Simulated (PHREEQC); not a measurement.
PHREEQC input (ion-association model, phreeqc.dat):

```
SOLUTION 1
  temp 20
  units mol/kgw
  pH 7 charge
  Cl 0.043
  S(6) 0.021
  Fe(2) 0.021
END
```

Output (species under 1e-08 mol/kgw left out):

```
Initial solution 1.

-----------------------------Solution composition------------------------------

	Elements           Molality       Moles

	Cl                4.300e-02   4.300e-02
	Fe(2)             2.100e-02   2.100e-02
	S(6)              2.100e-02   2.100e-02

----------------------------Description of solution----------------------------

                                       pH  =   1.561      Charge balance
                                       pe  =   4.000
    Specific Conductance (µS/cm,  20°C)  = 13301
                        Density (g/cm³)  =   1.00198
                               Volume (L)  =   1.00278
                        Activity of water  =   0.998
                 Ionic strength (mol/kgw)  =   9.176e-02
                       Mass of water (kg)  =   1.000e+00
                 Total alkalinity (eq/kg)  =  -4.300e-02
                       Temperature (°C)  =  20.00
                  Electrical balance (eq)  =   2.700e-11
 Percent error, 100*(Cat-|An|)/(Cat+|An|)  =   0.00
                               Iterations  =   8
                                  Total H  = 1.110554e+02
                                  Total O  = 5.559022e+01

----------------------------Distribution of species----------------------------

                                               Log       Log       Log    mole V
   Species          Molality    Activity  Molality  Activity     Gamma  cm³/mol

   H+              3.307e-02   2.745e-02    -1.481    -1.561    -0.081      0.00
   H2O             5.551e+01   9.981e-01     1.744    -0.001     0.000     18.05
Cl            4.300e-02
   Cl-             4.260e-02   3.299e-02    -1.371    -1.482    -0.111     18.15
   FeCl+           3.958e-04   3.118e-04    -3.402    -3.506    -0.104     (0)
Fe(2)         2.100e-02
   Fe+2            1.658e-02   6.846e-03    -1.780    -2.165    -0.384    -21.84
   FeSO4           3.272e-03   3.342e-03    -2.485    -2.476     0.009     24.60
   FeHSO4+         7.550e-04   5.947e-04    -3.122    -3.226    -0.104     (0)
   FeCl+           3.958e-04   3.118e-04    -3.402    -3.506    -0.104     (0)
S(6)          2.100e-02
   HSO4-           9.173e-03   7.225e-03    -2.038    -2.141    -0.104     40.15
   SO4-2           7.800e-03   3.012e-03    -2.108    -2.521    -0.413     14.78
   FeSO4           3.272e-03   3.342e-03    -2.485    -2.476     0.009     24.60
   FeHSO4+         7.550e-04   5.947e-04    -3.122    -3.226    -0.104     (0)

------------------------------Saturation indices-------------------------------

  Phase               SI** log IAP   log K(293 K,   1 atm)

  H2(g)           -11.16    -14.25   -3.09  H2
  H2O(g)           -1.63     -0.00    1.63  H2O
  Melanterite      -2.42     -4.69   -2.27  FeSO4:7H2O
  O2(g)           -62.67    -65.52   -2.85  O2

**For a gas, SI = log10(fugacity). Fugacity = pressure * phi / 1 atm.
  For ideal gases, phi = 1.
```

No solid was allowed to form. Rows of some solids may be left out of the saturation table. The pe isn't typed and stays at its default of 4, so the indices of metals, sulfur and redox gases mean little.
